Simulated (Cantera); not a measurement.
# Metals in furnace atmospheres: Cu + NH3 + CO

Input: 1 mol Cu, 0.16 mol NH3, 2.5 mol CO, held at 1775 K.

Cantera equilibrium calculation (NASA polynomials, part measured and part estimated; ideal gas, pure solids and liquids). Candidate condensed phases: C, C6H6, C7H8, C8H18, Cu, CuO, Cu(OH)2, Cu2O, H2O; 139 gas species. Equilibrium is a limit: real reactors are often held back by kinetics, nucleation or transport.

```tsv
P (Pa)	log p CO	log p Cu	log p H2	log p N2	n Cu(l)	n C(graphite)
10	-4.19	-4.58	-5.23	-5.68	0	0
120	-3.11	-3.50	-4.13	-4.60	0	0
1600	-1.86	-3.39	-2.88	-3.35	0.927	0
19000	-0.77	-3.39	-1.79	-2.27	0.994	0
240000	0.33	-3.39	-0.69	-1.17	1.000	0
3000000	1.42	-3.39	0.40	-0.07	1.000	0.00641
```
log p: log10 of the partial pressure in bar; n: condensed amount in mol.

From 0.0750 Torr to 0.900 Torr nothing is condensed. From 12.0 Torr to 1800 Torr the condensed part is Cu(l). At 22500 Torr the condensed part is C(graphite) + Cu(l). The main Cu-bearing gas is Cu throughout.
